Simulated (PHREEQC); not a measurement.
Part of a PHREEQC output (ion-association model, wateq4f.dat) (species under 1e-09 mol/kgw left out):

```
Initial solution 1.

-----------------------------Solution composition------------------------------

	Elements           Molality       Moles

	C(4)              1.203e-05   1.203e-05  Equilibrium with CO2(g)
	Cl                2.662e-01   2.662e-01
	K                 6.200e-03   6.200e-03
	Ni                1.300e-01   1.300e-01

----------------------------Description of solution----------------------------

                                       pH  =   5.182      Charge balance
                                       pe  =   4.000
                        Activity of water  =   0.994
                 Ionic strength (mol/kgw)  =   3.451e-01
                       Mass of water (kg)  =   1.000e+00
                 Total alkalinity (eq/kg)  =   9.844e-12
                       Total CO2 (mol/kg)  =   1.203e-05
                       Temperature (°C)  =  40.00
                  Electrical balance (eq)  =   2.036e-11
 Percent error, 100*(Cat-|An|)/(Cat+|An|)  =   0.00
                               Iterations  =  11
                                  Total H  = 1.110124e+02
                                  Total O  = 5.550625e+01

----------------------------Distribution of species----------------------------

                                               Log       Log       Log    mole V
   Species          Molality    Activity  Molality  Activity     Gamma  cm³/mol

   H+              8.506e-06   6.573e-06    -5.070    -5.182    -0.112      0.00
   OH-             6.601e-09   4.329e-09    -8.180    -8.364    -0.183     (0)
   H2O             5.551e+01   9.936e-01     1.744    -0.003     0.000     18.16
C(4)          1.203e-05
   CO2             6.927e-06   7.500e-06    -5.159    -5.125     0.035     (0)
   NiHCO3+         3.234e-06   2.344e-06    -5.490    -5.630    -0.140     (0)
   NiCO3           1.062e-06   1.150e-06    -5.974    -5.939     0.035     (0)
   HCO3-           8.079e-07   5.717e-07    -6.093    -6.243    -0.150     (0)
Cl            2.662e-01
   Cl-             2.375e-01   1.576e-01    -0.624    -0.802    -0.178     (0)
   NiCl+           1.623e-02   1.176e-02    -1.790    -1.929    -0.140     (0)
   NiCl2           6.219e-03   6.733e-03    -2.206    -2.172     0.035     (0)
K             6.200e-03
   K+              6.200e-03   4.115e-03    -2.208    -2.386    -0.178     (0)
Ni            1.300e-01
   Ni+2            1.075e-01   2.971e-02    -0.968    -1.527    -0.559     (0)
   NiCl+           1.623e-02   1.176e-02    -1.790    -1.929    -0.140     (0)
   NiCl2           6.219e-03   6.733e-03    -2.206    -2.172     0.035     (0)
   NiHCO3+         3.234e-06   2.344e-06    -5.490    -5.630    -0.140     (0)
   NiOH+           2.334e-06   1.692e-06    -5.632    -5.772    -0.140     (0)
   NiCO3           1.062e-06   1.150e-06    -5.974    -5.939     0.035     (0)

------------------------------Saturation indices-------------------------------

  Phase               SI** log IAP   log K(313 K,   1 atm)

  Bunsenite        -2.78      8.83   11.61  NiO
  CO2(g)           -3.50     -5.12   -1.62  CO2
  H2(g)           -18.36    -21.58   -3.21  H2
  H2O(g)           -1.14     -0.00    1.14  H2O
  Ni(OH)2          -3.04      8.83   11.87  Ni(OH)2
  O2(g)           -41.64    -44.62   -2.98  O2

**For a gas, SI = log10(fugacity). Fugacity = pressure * phi / 1 atm.
  For ideal gases, phi = 1.
```

**Question.** What share of the Ni does its main species hold, and what mean charge does dissolved Ni carry?

**Answer.** Ni+2 holds 83 % of the Ni; over all its species the charge per Ni is 1.78.

This is a speciation only: nothing precipitates in the calculation. Away from 25 °C the constants follow the database's enthalpies or fits; those with neither stay at their 25 °C values. Rows of some solids may be left out of the saturation table. The pe isn't typed and stays at its default of 4, so the indices of metals, sulfur and redox gases mean little. Solids whose constants lack an enthalpy keep their 25 °C log K in the table.
